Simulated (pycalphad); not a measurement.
Computed with pycalphad from the COST 507 light-alloy database (1999), at 1 atm. These are 1990s assessments: newer ones move some temperatures and phases.

**Question.** Which phases does Si-69 at.% V hold at 1793 K, with what compositions and amounts?

**Answer.** SI3V5 with 62.5 at.% V and SIV3 with 74.9 at.% V. The lever rule gives (69 − 62.5)/(74.9 − 62.5) = 0.52 of SIV3 and 0.48 of SI3V5.

**Question.** Which phases does Si-28 at.% V hold at 1558 K, with what compositions and amounts?

**Answer.** diamond (Si) with none at.% V and SI2V with 33.3 at.% V. The lever rule gives (28 − 0.0)/(33.3 − 0.0) = 0.84 of SI2V and 0.16 of diamond (Si).

**Question.** Which phases does Si-72 at.% V hold at 1362 K, with what compositions and amounts?

**Answer.** SI3V5 with 62.5 at.% V and SIV3 with 75.0 at.% V. The lever rule gives (72 − 62.5)/(75.0 − 62.5) = 0.76 of SIV3 and 0.24 of SI3V5.

**Question.** Which phases does Si-84 at.% V hold at 1949 K, with what compositions and amounts?

**Answer.** SIV3 with 80.3 at.% V and bcc with 92.4 at.% V. The lever rule gives (84 − 80.3)/(92.4 − 80.3) = 0.31 of bcc and 0.69 of SIV3.

Database names, with the compositions (at.%) that they take in these runs: SI3V5: V 62 Si 38; SIV3: V 75-80 Si 20-25; SI2V: Si 67 V 33. An entry "none" or "no" means that the model of the phase leaves that element out.
